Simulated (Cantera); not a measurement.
Reactions in the system H-Hg-O

Standard-state values (1 bar) from the NASA 1993 polynomials, evaluated with Cantera. Values are per mole of reaction as written; species without (g) are pure solids or liquids, kept so even where they would boil at 1 bar.

H₂O(g) + Hg = HgO + 2 H(g)

| T (K) | ΔH° (kJ) | ΔS° (J/K) | ΔG° (kJ) | log10 K |
|---|---|---|---|---|
| 425 | 590.4 | 44.3 | 571.6 | -70.25 |
| 450 | 591.2 | 45.9 | 570.5 | -66.22 |
| 475 | 591.9 | 47.6 | 569.3 | -62.60 |
| 500 | 592.7 | 49.1 | 568.1 | -59.35 |
| 525 | 593.4 | 50.6 | 566.9 | -56.40 |
| 550 | 594.2 | 52.1 | 565.6 | -53.71 |
| 575 | 595.0 | 53.5 | 564.2 | -51.26 |
